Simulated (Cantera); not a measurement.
A Cantera script and what it prints.

```python
import numpy as np
import cantera as ct

gas_names = """
    N NO
""".split()
cond_names = """
    Cr2O3(s) Cr2O3(L) CrN(s)
""".split()


# ... load() reads the species with a 1 bar reference pressure and builds the phases ...
species = {s.name: s for s in load("nasa_gas.yaml", gas_names) + load("nasa_condensed.yaml", cond_names)}
# Each term lists the table entries of one substance; the one whose range holds T is used.
reactions = {
    '5 N(g) + Cr2O3 = 2 CrN + 3 NO(g)':
        [(-5, ['N']), (-1, ['Cr2O3(s)', 'Cr2O3(L)']), (2, ['CrN(s)']), (3, ['NO'])],
}


def pick(names, T):
    return next(species[n] for n in names if species[n].thermo.min_temp <= T <= species[n].thermo.max_temp)


results = []
for label, terms in reactions.items():
    print(label)
    print("     T/K   dH/kJ  dS/(J/K)   dG/kJ   log10 K")
    for T in [750, 850, 950, 1050, 1150, 1250, 1350]:
        used = [(nu, pick(names, T)) for nu, names in terms]
        dH = sum(nu * s.thermo.h(T) for nu, s in used) / 1e6
        dS = sum(nu * s.thermo.s(T) for nu, s in used) / 1e3
        dG = dH - T * dS / 1e3
        logK = -dG * 1e6 / (ct.gas_constant * T * np.log(10))
        results.append((label, T, dH, dS, dG, logK, [s.name for _, s in used]))
        print(f"{T:8g} {dH:8.1f} {dS:8.1f} {dG:8.1f} {logK:8.2f}")
```

Result:

```
5 N(g) + Cr2O3 = 2 CrN + 3 NO(g)
     T/K   dH/kJ  dS/(J/K)   dG/kJ   log10 K
     750  -1202.5   -167.3  -1077.0    75.01
     850  -1205.2   -170.7  -1060.1    65.15
     950  -1207.6   -173.4  -1042.9    57.34
    1050  -1209.9   -175.7  -1025.5    51.01
    1150  -1212.1   -177.6  -1007.8    45.77
    1250  -1214.1   -179.3   -989.9    41.37
    1350  -1216.0   -180.8   -971.9    37.61
```

Cantera with NASA thermochemical tables; ideal gases at 1 bar, condensed phases pure. Condensed species are held in their standard states even where they would react or evaporate.
